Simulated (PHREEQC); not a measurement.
Nickel, zinc or cadmium bath: speciation

A solution holds 0.32 mol Ni(NO3)2, 0.0062 mol KCl and 0.027 mol MnSO4 per kg of water, at 20 °C. Closed to the air; pH follows from the charge balance.

Model: ion-association model, wateq4f.dat, run in PHREEQC.

**Question.** Give the saturation index SI = log(IAP/K) of Ni(OH)2 (Ni(OH)2), Morenosite (NiSO4:7H2O), before anything precipitates. Which could form?

**Answer.** Ni(OH)2 -0.34; Morenosite -1.54. All of them are undersaturated. (pH 5.51.)

The ionic strength is past about 0.7 mol/kgw, beyond the range of this activity model, so the values are rough.

A positive SI says that a solid can form, not how fast.
